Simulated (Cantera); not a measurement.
Input: 1 mol SiC, a varied amount of O₂, 4 mol H₂, equilibrated at 133 Pa.

Cantera equilibrium calculation (NASA polynomials, part measured and part estimated; ideal gas, pure solids and liquids). Candidate condensed phases: C, C₆H₆, C₇H₈, C₈H₁₈, H₂O, Si, SiC, SiO₂; 123 gas species. Mutual solubility and eutectic melting of coexisting phases are not modelled. The tables hold silica as quartz up to 1696 K and as liquid above; real silica turns to tridymite and cristobalite and melts near 1996 K. Equilibrium is a limit: real reactors are often held back by kinetics, nucleation or transport.

Problem. What condenses at these points (T in °C, n(O₂) in mol): (1625, 0.99); (1025, 0.016); (1100, 0.027); (1400, 0.21); (1100, 0.075); (875, 0.21); (1325, 0.35)?

Solution. 
```json
[
 {"T (°C)": "1625", "n(O₂) in mol": "0.99", "condensed phases": "gas only", "Si condensed (%)": "0.0"},
 {"T (°C)": "1025", "n(O₂) in mol": "0.016", "condensed phases": "SiC + SiO₂", "Si condensed (%)": "99.4"},
 {"T (°C)": "1100", "n(O₂) in mol": "0.027", "condensed phases": "SiC", "Si condensed (%)": "97.3"},
 {"T (°C)": "1400", "n(O₂) in mol": "0.21", "condensed phases": "SiC", "Si condensed (%)": "79.0"},
 {"T (°C)": "1100", "n(O₂) in mol": "0.075", "condensed phases": "SiC + SiO₂", "Si condensed (%)": "95.9"},
 {"T (°C)": "875", "n(O₂) in mol": "0.21", "condensed phases": "C + SiC + SiO₂", "Si condensed (%)": "100.0"},
 {"T (°C)": "1325", "n(O₂) in mol": "0.35", "condensed phases": "SiC", "Si condensed (%)": "65.0"}
]
```
